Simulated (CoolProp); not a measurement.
A single-stage vapour-compression cycle with the fluid: evaporating at 303.15 K (dew point), condensing at 359.15 K (bubble point), superheat 8 K, subcooling 5 K, compressor efficiency 0.9, no pressure losses. The same conditions are run with several fluids, on thermodynamics alone (safety and materials aside).

The numbers come from the reference Helmholtz-energy equation of state of each fluid (cyclohexane: Zhou 2014; R22: Kamei 1995; n-perfluoropentane: Gao 2022; acetone: Lemmon 2006; n-perfluorobutane: Gao 2022; n-butane: Bücker 2006) in CoolProp.

```tsv
fluid	cooling COP	pressure ratio	discharge temperature (K)	refrigerating effect (kJ/kg)	volumetric capacity (kJ/m³)
cyclohexane	4.17	7.29	[?]	298	159
R22	3.13	3.45	[?]	111	5320
n-perfluoropentane	2.84	5.33	359.2	[?]	493
acetone	4.25	[?]	387.3	427	373
n-perfluorobutane	2.33	4.22	359.2	31.4	1000
n-butane	3.70	4.06	360.0	236	1630
```

Question: What belongs in the gaps?

Answer: 
- cyclohexane, discharge temperature (K): 362.6
- R22, discharge temperature (K): 390.8
- n-perfluoropentane, refrigerating effect (kJ/kg): 40.4
- acetone, pressure ratio: 6.74

The compression ends wet for: n-perfluoropentane; n-perfluorobutane.
